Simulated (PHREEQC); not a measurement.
Part of a PHREEQC output (ion-association model, phreeqc.dat) (species under 1e-09 mol/kgw left out):

```
Initial solution 1.

-----------------------------Solution composition------------------------------

	Elements           Molality       Moles

	K                 2.100e-03   2.100e-03
	N(5)              6.700e-04   6.700e-04
	P                 2.100e-03   2.100e-03
	Si                3.900e-06   3.900e-06

----------------------------Description of solution----------------------------

                                       pH  =   3.297      Charge balance
                                       pe  =   4.000
    Specific Conductance (µS/cm,  25°C)  = 433
                        Density (g/cm³)  =   0.99726
                               Volume (L)  =   1.00308
                        Activity of water  =   1.000
                 Ionic strength (mol/kgw)  =   2.633e-03
                       Mass of water (kg)  =   1.000e+00
                 Total alkalinity (eq/kg)  =  -6.700e-04
                       Temperature (°C)  =  25.00
                  Electrical balance (eq)  =   4.717e-12
 Percent error, 100*(Cat-|An|)/(Cat+|An|)  =   0.00
                               Iterations  =   9
                                  Total H  = 1.110173e+02
                                  Total O  = 5.551664e+01

----------------------------Distribution of species----------------------------

                                               Log       Log       Log    mole V
   Species          Molality    Activity  Molality  Activity     Gamma  cm³/mol

   H+              5.323e-04   5.052e-04    -3.274    -3.297    -0.023      0.00
   H2O             5.551e+01   9.999e-01     1.744    -0.000     0.000     18.07
K             2.100e-03
   K+              2.100e-03   1.984e-03    -2.678    -2.702    -0.025      9.03
N(5)          6.700e-04
   NO3-            6.700e-04   6.327e-04    -3.174    -3.199    -0.025     29.51
P             2.100e-03
   H2PO4-          1.962e-03   1.856e-03    -2.707    -2.731    -0.024     33.23
   H3PO4           1.380e-04   1.381e-04    -3.860    -3.860     0.000     47.41
   HPO4-2          2.849e-07   2.281e-07    -6.545    -6.642    -0.097      6.78
Si            3.900e-06
   H4SiO4          3.900e-06   3.902e-06    -5.409    -5.409     0.000     52.08

------------------------------Saturation indices-------------------------------

  Phase               SI** log IAP   log K(298 K,   1 atm)

  Chalcedony       -1.86     -5.41   -3.55  SiO2
  H2(g)           -14.64    -17.74   -3.10  H2
  H2O(g)           -1.50     -0.00    1.50  H2O
  O2(g)           -54.00    -56.89   -2.89  O2
  Quartz           -1.43     -5.41   -3.98  SiO2
  SiO2(a)          -2.70     -5.41   -2.71  SiO2

**For a gas, SI = log10(fugacity). Fugacity = pressure * phi / 1 atm.
  For ideal gases, phi = 1.
```

**Question.** What share of the P does its main species hold, and what mean charge does dissolved P carry?

**Answer.** H2PO4- holds 93 % of the P; over all its species the charge per P is -0.93.

Precipitation was switched off in this run. Species that the database lacks are ignored. Rows of some solids may be left out of the saturation table. The pe isn't typed and stays at its default of 4, so the indices of metals, sulfur and redox gases mean little.
